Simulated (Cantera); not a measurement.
A perfectly stirred reactor is fed with 1.57 % C₂H₆, 0.451 % O₂, 98.0 % N₂, at 11300 Torr; it is held at 1450 K, and followed from long to short residence time.

Model: GRI-Mech 3.0 (53 species, 325 reactions), integrated in Cantera. GRI-Mech 3.0 stops at C3 and has no aromatics, soot or wall deposition, so with more carbon than oxygen in the feed, carbon stays in small species such as C2H2 where larger ones or solid carbon would form. The pressure lies above the range GRI-Mech 3.0 was tuned for (to about 10 atm).

x: mole fraction; the columns are a selection and need not sum to one.

```tsv
τ (s)	x C₂H₆	x O₂	x NO	x O	x C₂H	x CO	x CH₃
27	5.92e-6	1.97e-6	3.85e-12	3.57e-12	1.77e-10	0.00658	?
6.6	8.88e-6	7.62e-6	1.44e-11	1.44e-11	2.06e-10	0.00572	?
1.6	1.94e-5	2.62e-5	5.73e-11	5.95e-11	2.60e-10	0.00531	?
0.41	4.65e-5	6.68e-5	1.86e-10	2.27e-10	3.86e-10	0.00520	?
0.10	0.000110	0.000141	4.94e-10	8.76e-10	6.65e-10	0.00520	?
0.025	0.000248	0.000269	1.08e-9	3.25e-9	1.17e-9	0.00513	?
0.0062	0.000576	0.000503	2.08e-9	1.20e-8	1.93e-9	0.00486	?
0.0015	0.00142	0.000951	3.48e-9	4.38e-8	2.80e-9	0.00416	?
0.00038	0.00345	0.00182	4.03e-9	1.28e-7	3.03e-9	0.00277	?
```

Some entries are withheld; supply them.


- 27, x CH₃: 2.27e-6
- 6.6, x CH₃: 2.72e-6
- 1.6, x CH₃: 3.86e-6
- 0.41, x CH₃: 5.72e-6
- 0.10, x CH₃: 8.50e-6
- 0.025, x CH₃: 1.27e-5
- 0.0062, x CH₃: 1.97e-5
- 0.0015, x CH₃: 3.22e-5
- 0.00038, x CH₃: 5.17e-5
